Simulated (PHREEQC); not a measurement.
PHREEQC input (ion-association model, phreeqc.dat):

```
SOLUTION 1
  temp 25
  units mmol/kgw
  pH 7 charge
  C(4) 0.088
END
USE solution 1
INCREMENTAL_REACTIONS true
KINETICS 1
  Quartz
    -formula SiO2
    -m0 0.028
    -parms 2 1
  -steps 3000 1750 2790 4360 7000 11100 17500 27900 43600 70000 111000 175000 279000 436000 700000 1.11e+06
  -cvode true
EQUILIBRIUM_PHASES 1
  CO2(g) -1.5 10
  O2(g) -0.68 10
SELECTED_OUTPUT 1
  -reset false
  -pH true
  -pe true
  -ionic_strength true
  -water true
  -kinetic_reactants Quartz
  -totals C Si C(-4) C(4)
  -molalities H+ H4SiO4 CO3-2 OH- O2 HCO3- CO2 (CO2)2 H3SiO4- H2SiO4-2
  -saturation_indices Quartz
PRINT
  -reset false
END
```

Selected output (columns that matter, 16 of 16 rows; time (s) added in front):

```
time (s)	Si	m_H4SiO4	si_Quartz	dk_Quartz
3000	3.4139e-12	3.4138e-12	-7.4863	-3.4139e-12
4750	5.4053e-12	5.4052e-12	-7.2868	-1.9914e-12
7540	8.5802e-12	8.5801e-12	-7.0861	-3.1749e-12
11900	1.3542e-11	1.3542e-11	-6.8879	-4.9615e-12
18900	2.1507e-11	2.1507e-11	-6.687	-7.9657e-12
30000	3.4139e-11	3.4138e-11	-6.4863	-1.2631e-11
47500	5.4053e-11	5.4052e-11	-6.2868	-1.9914e-11
75400	8.5801e-11	8.5801e-11	-6.0861	-3.1749e-11
119000	1.3542e-10	1.3542e-10	-5.8879	-4.9615e-11
189000	2.1507e-10	2.1507e-10	-5.687	-7.9656e-11
300000	3.4138e-10	3.4138e-10	-5.4863	-1.2631e-10
475000	5.4052e-10	5.4052e-10	-5.2868	-1.9914e-10
754000	8.5801e-10	8.58e-10	-5.0861	-3.1749e-10
1.19e+06	1.3542e-09	1.3541e-09	-4.8879	-4.9614e-10
1.89e+06	2.1507e-09	2.1507e-09	-4.687	-7.9655e-10
3e+06	3.4138e-09	3.4138e-09	-4.4863	-1.2631e-09
```
